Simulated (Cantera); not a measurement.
Cantera run, input and output.

```python
import numpy as np
import cantera as ct

gas = ct.Solution("gri30.yaml")
gas.TPX = 1325, 1100000, {'CH4': 1, 'CO2': 0.98, 'H2': 0.17, 'N2': 0.0057}
reactor = ct.IdealGasConstPressureReactor(gas, energy="off", clone=False)
net = ct.ReactorNet([reactor])
net.rtol, net.atol = 1e-08, 1e-18
show = ['CH4', 'CO2', 'H2', 'CH2CO', 'CH3', 'HO2', 'H2O']
times = np.geomspace(0.0001, 70, 13)

steps = ct.SolutionArray(gas, extra=["t"])
rows = []
print(f"{'t/s':>10s}{'T/K':>9s}{'P/Pa':>11s}" + "".join(f"{s:>11s}" for s in show))
for t in times:
    while net.time < t:
        t_next = net.step()
        steps.append(gas.state, t=t_next)
    rows.append([np.interp(t, steps.t, y) for y in (steps.T, steps.P, *steps(*show).X.T)])
    print(f"{t:10.3e}{rows[-1][0]:9.1f}{rows[-1][1]:11.4g}" + "".join(f"{x:11.3e}" for x in rows[-1][2:]))
rate = np.gradient(steps.T, steps.t)
print("integrator steps:", len(steps.t))
if steps.T.max() > steps.T[0] + 200:
    print(f"time of steepest temperature rise: {steps.t[rate.argmax()]:.4e} s")
gas.TPX = 1325, 1100000, {'CH4': 1, 'CO2': 0.98, 'H2': 0.17, 'N2': 0.0057}
gas.equilibrate("TP")
print(f"equilibrium (TP): T = {gas.T:.1f} K  " + "  ".join(f"{s} {gas[s].X[0]:.3e}" for s in show))
```

Result:

```
       t/s      T/K       P/Pa        CH4        CO2         H2      CH2CO        CH3        HO2        H2O
 1.000e-04   1325.0    1.1e+06  4.639e-01  4.546e-01  7.886e-02  2.589e-15  2.766e-06  6.583e-19  5.104e-07
 3.070e-04   1325.0    1.1e+06  4.639e-01  4.546e-01  7.886e-02  1.108e-13  4.347e-06  1.037e-18  3.203e-06
 9.423e-04   1325.0    1.1e+06  4.639e-01  4.546e-01  7.886e-02  1.769e-12  4.505e-06  1.073e-18  1.275e-05
 2.893e-03   1325.0    1.1e+06  4.638e-01  4.546e-01  7.887e-02  1.951e-11  4.680e-06  1.112e-18  4.291e-05
 8.879e-03   1325.0    1.1e+06  4.636e-01  4.545e-01  7.888e-02  1.957e-10  5.116e-06  1.211e-18  1.419e-04
 2.726e-02   1325.0    1.1e+06  4.630e-01  4.540e-01  7.895e-02  1.790e-09  5.846e-06  1.395e-18  4.846e-04
 8.367e-02   1325.0    1.1e+06  4.609e-01  4.525e-01  7.936e-02  1.168e-08  6.306e-06  1.621e-18  1.659e-03
 2.568e-01   1325.0    1.1e+06  4.544e-01  4.473e-01  8.090e-02  5.418e-08  6.501e-06  2.052e-18  5.455e-03
 7.884e-01   1325.0    1.1e+06  4.352e-01  4.303e-01  8.464e-02  2.572e-07  6.944e-06  3.214e-18  1.802e-02
 2.420e+00   1325.0    1.1e+06  3.856e-01  3.763e-01  8.442e-02  1.509e-06  8.047e-06  5.965e-18  6.045e-02
 7.429e+00   1325.0    1.1e+06  2.968e-01  2.662e-01  7.467e-02  7.851e-06  9.140e-06  8.607e-18  1.470e-01
 2.280e+01   1325.0    1.1e+06  2.683e-01  2.226e-01  7.956e-02  9.408e-06  9.330e-06  8.141e-18  1.681e-01
 7.000e+01   1325.0    1.1e+06  2.728e-01  2.029e-01  9.372e-02  6.059e-06  8.722e-06  5.464e-18  1.540e-01
integrator steps: 969
equilibrium (TP): T = 1325.0 K  CH4 2.424e-02  CO2 6.559e-03  H2 4.863e-01  CH2CO 8.983e-08  CH3 3.406e-07  HO2 3.416e-21  H2O 1.268e-02
```

Cantera simulation using GRI-Mech 3.0 (53 species, 325 reactions); the numbers are that mechanism's predictions, not measurements.
